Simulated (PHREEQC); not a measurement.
NaOH is added in steps, without added water, to 1 kg of water holding 0.0049 mol CdCl2 and 0.13 mol NaCl, at 20 °C. Oxygen is held at 0.21 atm. CO2 from the air is kept out. The run lets Cd(OH)2, CdOHCl, Halite precipitate or redissolve, and no other solid.

Base run: PHREEQC, ion-association model, wateq4f.dat. Each further column changes one thing. The table gives pH.

```csv
NaOH added (mol),base,NaCl left out,NaCl from 0.13 to 0.013 mol/kgw,no solid may form
0,6.07,6.11,6.06,6.07
0.0023,8.48,8.23,8.33,(withheld)
0.00575,9.05,8.36,8.47,10.90
0.0092,9.26,8.79,8.90,(withheld)
0.0115,11.27,11.35,11.33,11.70
0.0138,11.64,11.72,11.70,11.84
0.01725,11.91,11.98,11.97,(withheld)
0.0207,12.07,12.14,12.13,(withheld)
0.023,12.15,12.22,12.21,12.18
```

### Question
Complete the blanks.

### Answer

- 0.0023, no solid may form: 9.67
- 0.0092, no solid may form: 11.50
- 0.01725, no solid may form: 12.00
- 0.0207, no solid may form: 12.11

 In at least one series the solution becomes supersaturated in solids that the run did not let form, among them Cd(OH)2, CdOHCl.
